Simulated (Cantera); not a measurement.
Cantera run:

```python
import numpy as np
import cantera as ct

gas_names = """
    C CCL CCL2 CCL3 CCL4 CH CHCL CHCL3 CH2 CH2CL2 CH3 CH3CL CH4 C2 C2CL2 C2CL4 C2CL6 C2H C2HCL
    C2H2,acetylene C2H2,vinylidene C2H3,vinyl C2H4 C2H5 C2H6 C3 C3H3,propargyl C3H4,allene C3H4,propyne
    C3H4,cyclo- C3H5,allyl C3H6,propylene C3H6,cyclo- C3H7,n-propyl C3H7,i-propyl C3H8 C4 C4H2
    C4H4,1,3-cyclo- C4H6,butadiene C4H6,2-butyne C4H6,cyclo- C4H8,1-butene C4H8,cis2-buten
    C4H8,tr2-butene C4H8,isobutene C4H8,cyclo- C4H9,n-butyl C4H9,i-butyl C4H9,s-butyl C4H9,t-butyl
    C4H10,isobutane C4H10,n-butane C5 C5H6,1,3cyclo- C5H8,cyclo- C5H10,1-pentene C5H10,cyclo-
    C5H11,pentyl C5H11,t-pentyl C5H12,n-pentane C5H12,i-pentane CH3C(CH3)2CH3 C6H2 C6H5,phenyl C6H6
    C6H10,cyclo- C6H12,1-hexene C6H12,cyclo- C6H13,n-hexyl C7H7,benzyl C7H8 C7H14,1-heptene
    C7H15,n-heptyl C7H16,n-heptane C8H8,styrene C8H10,ethylbenz C8H16,1-octene C8H17,n-octyl
    C8H18,isooctane C8H18,n-octane C9H19,n-nonyl C10H8,naphthale C10H21,n-decyl C12H9,o-bipheny
    C12H10,bipheny CL CL2 H HCL H2 Si SiC SiC2 SiC4H12 SiCL SiCL2 SiCL3 SiCL4 SiH SiHCL3 SiH2 SiH2CL2
    SiH3 SiH3CL SiH4 Si2 Si2C Si3
""".split()
cond_names = """
    C(gr) C6H6(L) C7H8(L) C8H18(L),n-octa Si(cr) Si(L) SiC(b)
""".split()


def load(file, names, dense=False):
    # The tables refer to 1 bar. Condensed volumes are neglected.
    table = {s.name: s for s in ct.Species.list_from_file(file)}
    out = []
    for n in names:
        d = dict(table[n].input_data)
        d["thermo"] = dict(d["thermo"], **{"reference-pressure": 1e5})
        if dense:
            d["equation-of-state"] = {"model": "constant-volume", "density": "1e6 g/cm^3"}
        out.append(ct.Species.from_dict(d))
    return out


gas = ct.Solution(thermo="ideal-gas", species=load("nasa_gas.yaml", gas_names))
cond = {s.name: ct.Solution(thermo="fixed-stoichiometry", species=[s], name=s.name)
        for s in load("nasa_condensed.yaml", cond_names, dense=True)}
atoms = {
    '(CH3)2SiCl2': {'C': 2, 'H': 6, 'Si': 1, 'CL': 2},
    'CH4': {'C': 1, 'H': 4},
    'H2': {'H': 2},
}
top_T = {'C(gr)': 4500, 'SiC(b)': 3050}  # K; cautious upper limits of use, not melting points


def equilibrate(T, P, feed):
    n = {}
    for name, mol in feed.items():
        for a, k in atoms[name].items():
            n[a] = n.get(a, 0.0) + k * mol
    gas.TPX = T, P, n
    mass = sum(n.values()) * gas.mean_molecular_weight
    gas.equilibrate("TP")
    valid = [c for c in cond.values() if c.min_temp <= T <= top_T.get(c.name, c.max_temp)]
    mix = ct.Mixture([(gas, mass / gas.mean_molecular_weight)] + [(c, 0.0) for c in valid])
    mix.T, mix.P = T, P
    mix.equilibrate("TP", solver="vcs", rtol=1e-11, max_steps=5000)
    return mix


results = []
feed = {'(CH3)2SiCl2': 1, 'CH4': 0.017, 'H2': 770}  # mol
P = 200  # Pa
for T in [925, 1025, 1125, 1225, 1325, 1425, 1525, 1625, 1725, 1825, 1925, 2025, 2125]:
    mix = equilibrate(T, P, feed)
    results.append((T, P, feed, dict(zip(mix.species_names, mix.species_moles))))

top = {s: max(r[3][s] / sum(r[3][g] for g in gas_names) for r in results) for s in gas_names}
cols = sorted((s for s in top if top[s] > 1e-06), key=lambda s: -top[s])[:7]
seen = [c for c in cond_names if any(r[3].get(c, 0) > 1e-12 for r in results)]
print("log10 of partial pressures in bar; condensed amounts in mol")
print(f"{'T/K':>10s}" + "".join(f"{s[:9]:>10s}" for s in cols + seen))
for T, P, feed, n in results:
    ng = sum(n[g] for g in gas_names)
    print(f"{T:10.4g}" + "".join(f"{np.log10(max(n[s] / ng * P / 1e5, 1e-99)):10.3f}" for s in cols)
          + "".join(f"{n.get(c, 0):10.4g}" for c in seen))
```

Result:

```
log10 of partial pressures in bar; condensed amounts in mol
       T/K        H2         H       HCL C2H2,acet        Si       CH4        CL     C(gr)    SiC(b)
       925    -2.700   -10.935    -5.287   -12.597   -21.367    -6.045   -13.537     0.668         1
      1025    -2.700    -9.711    -5.287   -11.356   -18.497    -6.534   -12.333    0.9039         1
      1125    -2.700    -8.702    -5.287   -10.339   -16.140    -6.940   -11.340    0.9725         1
      1225    -2.700    -7.856    -5.287    -9.490   -14.170    -7.282   -10.508    0.9965         1
      1325    -2.700    -7.136    -5.287    -8.770   -12.499    -7.573    -9.800     1.005         1
      1425    -2.700    -6.516    -5.287    -8.153   -11.064    -7.824    -9.190     1.006    0.9999
      1525    -2.700    -5.976    -5.287    -7.618    -9.820    -8.042    -8.659     0.995    0.9998
      1625    -2.701    -5.502    -5.288    -7.150    -8.730    -8.234    -8.193    0.9609    0.9989
      1725    -2.702    -5.082    -5.289    -6.737    -7.767    -8.404    -7.780     0.881    0.9922
      1825    -2.704    -4.708    -5.292    -6.373    -6.911    -8.558    -7.414     0.737    0.9465
      1925    -2.710    -4.374    -5.299    -6.049    -6.146    -8.701    -7.087    0.6078    0.6868
      2025    -2.720    -4.076    -5.311    -5.763    -5.647    -8.840    -6.796    0.5471         0
      2125    -2.736    -3.808    -5.331    -5.627    -5.644    -9.038    -6.537         0         0
```

These are equilibrium values from Cantera (NASA tables, ideal gas, pure condensed phases), not measurements of a reactor. The feed counts by its element totals alone.
